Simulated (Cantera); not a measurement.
Input: 1 mol CHF3, 0.01 mol F2, 0.35 mol H2, at 775 °C and 16.0 mbar.

Cantera equilibrium calculation (NASA polynomials, part measured and part estimated; ideal gas, pure solids and liquids). Candidate condensed phases: C, C6H6, C7H8, C8H18; 95 gas species. Gases not in the tables: C2F6 and larger saturated fluorocarbons. Kinetics and transport are ignored.

Base state: HF 0.837, CF4 0.163 (mole fractions); condensed: C(graphite).

**Question.** What changes in the equilibrium state with this change: CHF3 replaced by CH3F?

**Answer.** 
```tsv
species	before	after
H2	<1e-9	0.567
HF	0.837	0.432
CH4	<1e-9	0.000301
CF4	0.163	<1e-9
C(graphite), mol	0.670	0.999
```
